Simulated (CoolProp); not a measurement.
A single-stage vapour-compression cycle with the fluid: evaporating at 231.15 K (dew point), condensing at 288.15 K (bubble point), superheat 2 K, subcooling 0 K, compressor efficiency 0.6, no pressure losses. The same conditions are run with several fluids, on thermodynamics alone (safety and materials aside).

The numbers come from the reference Helmholtz-energy equation of state of each fluid (carbonyl sulfide: Lemmon 2006; R134a: Tillner-Roth 1994; vinyl chloride: Thol 2022; R1234ze(E): Thol 2016; R142b: Lemmon 2006; R404A: Lemmon 2003) in CoolProp. Blends and air are pseudo-pure fits.

### Question
Rank carbonyl sulfide, R134a, vinyl chloride, R1234ze(E), R142b, R404A by cooling COP, highest first.

### Answer
vinyl chloride (1.99), R142b (1.97), carbonyl sulfide (1.93), R134a (1.89), R1234ze(E) (1.86), R404A (1.74)

| fluid | pressure ratio | discharge temperature (K) | refrigerating effect (kJ/kg) | volumetric capacity (kJ/m³) |
|---|---|---|---|---|
| carbonyl sulfide | 6.80 | 409.9 | 233 | 1090 |
| R134a | 10.6 | 339.1 | 154 | 382 |
| vinyl chloride | 10.7 | 401.4 | 294 | 260 |
| R1234ze(E) | 11.0 | 324.9 | 136 | 269 |
| R142b | 11.5 | 344.6 | 172 | 193 |
| R404A | 8.00 | 327.8 | 123 | 776 |
